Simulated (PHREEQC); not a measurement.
PHREEQC input (ion-association model, phreeqc.dat):

```
SOLUTION 1
  temp 20
  units mol/kgw
  pH 7 charge
  S(6) 0.0074
  Na 0.0148
END
```

Output (species under 1e-08 mol/kgw left out):

```
Initial solution 1.

-----------------------------Solution composition------------------------------

	Elements           Molality       Moles

	Na                1.480e-02   1.480e-02
	S(6)              7.400e-03   7.400e-03

----------------------------Description of solution----------------------------

                                       pH  =   7.144      Charge balance
                                       pe  =   4.000
    Specific Conductance (µS/cm,  20°C)  = 1424
                        Density (g/cm³)  =   0.99917
                               Volume (L)  =   1.00188
                        Activity of water  =   1.000
                 Ionic strength (mol/kgw)  =   2.163e-02
                       Mass of water (kg)  =   1.000e+00
                 Total alkalinity (eq/kg)  =  -2.426e-16
                       Temperature (°C)  =  20.00
                  Electrical balance (eq)  =   3.972e-11
 Percent error, 100*(Cat-|An|)/(Cat+|An|)  =   0.00
                               Iterations  =   3
                                  Total H  = 1.110124e+02
                                  Total O  = 5.553582e+01

----------------------------Distribution of species----------------------------

                                               Log       Log       Log    mole V
   Species          Molality    Activity  Molality  Activity     Gamma  cm³/mol

   OH-             1.104e-07   9.535e-08    -6.957    -7.021    -0.064     -4.20
   H+              8.087e-08   7.176e-08    -7.092    -7.144    -0.052      0.00
   H2O             5.551e+01   9.996e-01     1.744    -0.000     0.000     18.05
Na            1.480e-02
   Na+             1.451e-02   1.263e-02    -1.838    -1.899    -0.060     -1.59
   NaSO4-          2.870e-04   2.505e-04    -3.542    -3.601    -0.059     14.86
S(6)          7.400e-03
   SO4-2           7.113e-03   4.087e-03    -2.148    -2.389    -0.241     14.21
   NaSO4-          2.870e-04   2.505e-04    -3.542    -3.601    -0.059     14.86
   HSO4-           2.953e-08   2.563e-08    -7.530    -7.591    -0.062     40.01

------------------------------Saturation indices-------------------------------

  Phase               SI** log IAP   log K(293 K,   1 atm)

  H2(g)           -22.33    -25.42   -3.09  H2
  H2O(g)           -1.63     -0.00    1.63  H2O
  O2(g)           -40.33    -43.19   -2.85  O2

**For a gas, SI = log10(fugacity). Fugacity = pressure * phi / 1 atm.
  For ideal gases, phi = 1.
```

This is a speciation only: nothing precipitates in the calculation. Rows of some solids may be left out of the saturation table. The pe isn't typed and stays at its default of 4, so the indices of metals, sulfur and redox gases mean little.
